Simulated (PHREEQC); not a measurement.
0.097 g of hydrous ferric oxide (600 m²/g; 0.2 weak and 0.005 strong sites per Fe, Dzombak-Morel constants, diffuse double layer) in 1 kg of water with 0.001 mol/kgw of an inert sodium salt and 8.3e-06 mol CdCl2 and 2.4e-06 mol PbCl2, at 25 °C; the pH is set by adding NaOH or the inert anion's acid. O2 is buffered at 0.21 atm. No CO2 enters from the air. Precipitation was switched off in this run.

The series has 17 steps of pH, from 3 to 11.

Model: ion-association model, wateq4f.dat, run in PHREEQC.

Problem. Near which pH is half of the Cd sorbed, and on which side is more sorbed?

Solution. Near pH 7.1, with more sorbed at higher pH.

Problem. Near which pH is half of the Pb sorbed, and on which side is more sorbed?

Solution. Near pH 4.3, with more sorbed at higher pH.

The oxide is taken as insoluble; below pH 4 it would dissolve.
